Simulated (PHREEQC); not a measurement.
Solution (25 °C): 0.0065 mol/kgw KI, 0.00025 mol/kgw Al2(SO4)3 and 8.4e-05 mol/kgw NH4BF4. Closed to the air; pH follows from the charge balance.

All values are PHREEQC results (ion-association model, wateq4f.dat), not measurements.

```json
{
 "pH": "3.65",
 "ionic_strength": "0.00906 mol/kgw",
 "total_alkalinity": "-0.252 meq/kg"
}
```

```tsv
species	molality	activity	log γ
I-	0.00650	0.00589	-0.043
K+	0.00648	0.00586	-0.044
SO4-2	0.000638	0.000433	-0.168
AlF+2	0.000266	0.000181	-0.166
H+	0.000245	0.000225	-0.038
Al+3	0.000115	5.26e-5	-0.341
H3BO3	8.40e-5	8.42e-5	0.001
NH4+	8.35e-5	7.57e-5	-0.043
AlSO4+	7.94e-5	7.20e-5	-0.043
AlF2+	3.45e-5	3.14e-5	-0.042
KSO4-	1.96e-5	1.78e-5	-0.042
HSO4-	1.04e-5	9.45e-6	-0.043
AlOH+2	3.41e-6	2.33e-6	-0.166
```

This is a speciation only: nothing precipitates in the calculation. Real BF4- forms and hydrolyses slowly; the run takes it at equilibrium. Fluoro complexes past AlF4- and FeF3 are missing from the database.
